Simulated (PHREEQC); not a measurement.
Buffer: speciation

Consider water at 25 °C with 0.0013 mol KHCO3, 0.00047 mol Na2B4O7 and 0.2 mol KCl per kg of water. Closed to the air; pH follows from the charge balance.

The numbers come from PHREEQC with the ion-association model, wateq4f.dat.

Q: Give the saturation index SI = log(IAP/K) of Halite (NaCl), Nahcolite (NaHCO3), before anything precipitates. Which could form?

A: Halite -5.59; Nahcolite -5.66. All of them are undersaturated. (pH 8.94.)
